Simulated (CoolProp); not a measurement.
A single-stage vapour-compression cycle with the fluid: evaporating at 206.15 K (dew point), condensing at 271.15 K (bubble point), superheat 0 K, subcooling 5 K, compressor efficiency 0.75, no pressure losses. The same conditions are run with several fluids, on thermodynamics alone (safety and materials aside).

Model: reference Helmholtz-energy equation of state of each fluid (R1123: Akasaka 2020; ethane: Bücker 2006; R13: Platzer 1990; dimethyl ether: Wu 2011; ammonia: Gao 2020; hydrogen chloride: Thol 2018), in CoolProp. The equations of Platzer and Polt are older, rougher fits.

| fluid | cooling COP | pressure ratio | discharge temperature (K) | refrigerating effect (kJ/kg) | volumetric capacity (kJ/m³) |
|---|---|---|---|---|---|
| R1123 | 1.79 | 13.7 | 323.8 | 149 | 548 |
| ethane | 1.67 | 7.99 | 328.9 | 288 | 1550 |
| R13 | 1.60 | 9.08 | 310.1 | 81.1 | 1090 |
| dimethyl ether | 1.93 | 24.1 | 351.4 | … | … |
| ammonia | 1.74 | 29.4 | … | 1190 | 162 |
| hydrogen chloride | 1.69 | 9.63 | 446.3 | 317 | 1820 |

Q: Fill in the missing entries.

A: 
- dimethyl ether, refrigerating effect (kJ/kg): 378
- dimethyl ether, volumetric capacity (kJ/m³): 106
- ammonia, discharge temperature (K): 518.2
